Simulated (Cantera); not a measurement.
# Stirred combustor or abatement burner

A perfectly stirred reactor is fed with C3H8 : O2 : N2 = 1 : 11.4 : 42.7 (molar parts), equivalence ratio 0.44, at 825 Torr; it is adiabatic with a 575 K inlet, and is followed from long to short residence time, starting on the burning branch (τ in s: 0.4, 0.098, 0.024, 0.0057, 0.0014, 0.00033, 8.1e-05, 1.9e-05, 4.7e-06).

Computed with Cantera and GRI-Mech 3.0 (53 species, 325 reactions). GRI-Mech 3.0 was tuned for natural gas; its chemistry of propane as a main component is partial and can be far from experiment.

```json
[
 {"τ (s)": "0.40", "T (K)": "1610", "x C3H8": "6.34e-7", "x O2": "0.114", "x CH2CO": "1.29e-6", "x CO": "0.000126", "x CH3": "4.50e-7", "x H2O2": "5.16e-8", "x CH2O": "3.47e-7"},
 {"τ (s)": "0.098", "T (K)": "1607", "x C3H8": "1.66e-6", "x O2": "0.114", "x CH2CO": "3.19e-6", "x CO": "0.000327", "x CH3": "1.09e-6", "x H2O2": "9.75e-8", "x CH2O": "9.39e-7"},
 {"τ (s)": "0.024", "T (K)": "1599", "x C3H8": "4.08e-6", "x O2": "0.114", "x CH2CO": "7.50e-6", "x CO": "0.000846", "x CH3": "2.48e-6", "x H2O2": "1.79e-7", "x CH2O": "2.57e-6"},
 {"τ (s)": "0.0057", "T (K)": "1581", "x C3H8": "1.01e-5", "x O2": "0.115", "x CH2CO": "1.70e-5", "x CO": "0.00224", "x CH3": "5.67e-6", "x H2O2": "3.25e-7", "x CH2O": "7.36e-6"},
 {"τ (s)": "0.0014", "T (K)": "1540", "x C3H8": "2.66e-5", "x O2": "0.116", "x CH2CO": "3.68e-5", "x CO": "0.00593", "x CH3": "1.37e-5", "x H2O2": "6.02e-7", "x CH2O": "2.21e-5"},
 {"τ (s)": "0.00033", "T (K)": "1411", "x C3H8": "0.000153", "x O2": "0.125", "x CH2CO": "0.000134", "x CO": "0.0188", "x CH3": "6.42e-5", "x H2O2": "1.82e-6", "x CH2O": "0.000110"},
 {"τ (s)": "8.1e-5", "T (K)": "575", "x C3H8": "0.0181", "x O2": "0.207", "x CH2CO": "<1e-12", "x CO": "<1e-12", "x CH3": "<1e-12", "x H2O2": "<1e-12", "x CH2O": "<1e-12"},
 {"τ (s)": "1.9e-5", "T (K)": "575", "x C3H8": "0.0181", "x O2": "0.207", "x CH2CO": "<1e-12", "x CO": "<1e-12", "x CH3": "<1e-12", "x H2O2": "<1e-12", "x CH2O": "<1e-12"},
 {"τ (s)": "4.7e-6", "T (K)": "575", "x C3H8": "0.0181", "x O2": "0.207", "x CH2CO": "<1e-12", "x CO": "<1e-12", "x CH3": "<1e-12", "x H2O2": "<1e-12", "x CH2O": "<1e-12"}
]
```
x: mole fraction; the columns are a selection and need not sum to one.
